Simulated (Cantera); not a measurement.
Equilibrium for fluorocarbon and chlorocarbon gases: CCl₄ + H₂

Charge: 1 mol CCl₄, 0.69 mol H₂, held at 1225 °C.

These are equilibrium values from Cantera (NASA tables, ideal gas, pure condensed phases), not measurements of a reactor. Candidate condensed phases: C, C₆H₆, C₇H₈, C₈H₁₈; 91 gas species. Equilibrium is a limit: real reactors are often held back by kinetics, nucleation or transport.

From 1.00 Pa to 1.00 bar the condensed part is C(graphite). The main C-bearing gas is C₂Cl₂ at 1.00 Pa and CCl₄ at 1.00 bar.

```json
[
 {"P (Pa)": "1", "log p Cl": "-5.18", "log p HCl": "-5.46", "log p Cl₂": "-7.89", "log p CCl₄": "<-17", "log p H": "-9.90", "n C(graphite)": "1.00"},
 {"P (Pa)": "10", "log p Cl": "-4.19", "log p HCl": "-4.46", "log p Cl₂": "-5.91", "log p CCl₄": "-15.51", "log p H": "-9.89", "n C(graphite)": "1.000"},
 {"P (Pa)": "100", "log p Cl": "-3.27", "log p HCl": "-3.43", "log p Cl₂": "-4.06", "log p CCl₄": "-11.81", "log p H": "-9.78", "n C(graphite)": "1.000"},
 {"P (Pa)": "1000", "log p Cl": "-2.53", "log p HCl": "-2.36", "log p Cl₂": "-2.58", "log p CCl₄": "-8.84", "log p H": "-9.46", "n C(graphite)": "1.000"},
 {"P (Pa)": "10000", "log p Cl": "-1.94", "log p HCl": "-1.32", "log p Cl₂": "-1.40", "log p CCl₄": "-6.48", "log p H": "-9.00", "n C(graphite)": "1.000"},
 {"P (Pa)": "100000", "log p Cl": "-1.41", "log p HCl": "-0.30", "log p Cl₂": "-0.34", "log p CCl₄": "-4.37", "log p H": "-8.51", "n C(graphite)": "1.000"}
]
```
log p: log10 of the partial pressure in bar; n: condensed amount in mol.
